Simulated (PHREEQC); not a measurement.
PHREEQC input (Pitzer model, pitzer.dat):

```
SOLUTION 1
  temp 25
  units mol/kgw
  pH 7 charge
  S(6) 0.83
END
```

Output (species under 1e-12 mol/kgw left out):

```
Initial solution 1.

-----------------------------Solution composition------------------------------

	Elements           Molality       Moles

	S(6)              8.300e-01   8.300e-01

----------------------------Description of solution----------------------------

                                       pH  =   0.020      Charge balance
                                       pe  =   4.000
    Specific Conductance (µS/cm,  25°C)  = 247048
                        Density (g/cm³)  =   1.04682
                               Volume (L)  =   1.03304
                        Activity of water  =   0.969
                 Ionic strength (mol/kgw)  =   1.213e+00
                       Mass of water (kg)  =   1.000e+00
                 Total alkalinity (eq/kg)  =  -1.660e+00
                       Temperature (°C)  =  25.00
                  Electrical balance (eq)  =   9.944e-13
 Percent error, 100*(Cat-|An|)/(Cat+|An|)  =   0.00
                               Iterations  =  22
                         Gamma iterations  =   5
                      Osmotic coefficient  =   0.94943
                         Density of water  =   0.99704
                                  Total H  = 1.126724e+02
                                  Total O  = 5.882622e+01

----------------------------Distribution of species----------------------------

                                                    MacInnes  MacInnes
                                MacInnes       Log       Log       Log    mole V
   Species          Molality    Activity  Molality  Activity     Gamma  cm³/mol

   H+              1.021e+00   9.547e-01     0.009    -0.020    -0.029      0.00
   H2O             5.551e+01   9.688e-01     1.744    -0.014     0.000     18.07
S(6)          8.300e-01
   HSO4-           6.385e-01   4.576e-01    -0.195    -0.339    -0.145     41.18
   SO4-2           1.915e-01   5.032e-03    -0.718    -2.298    -1.580     19.75

------------------------------Saturation indices-------------------------------

  Phase               SI** log IAP   log K(298 K,   1 atm)

  H2O(g)           -1.52     -0.01    1.50  H2O

**For a gas, SI = log10(fugacity). Fugacity = pressure * phi / 1 atm.
  For ideal gases, phi = 1.
```

Precipitation was switched off in this run. Species that the database lacks are ignored. In brines, pH and single-ion activities rest on the MacInnes convention. Rows of some solids may be left out of the saturation table. The pe isn't typed and stays at its default of 4, so the indices of metals, sulfur and redox gases mean little.
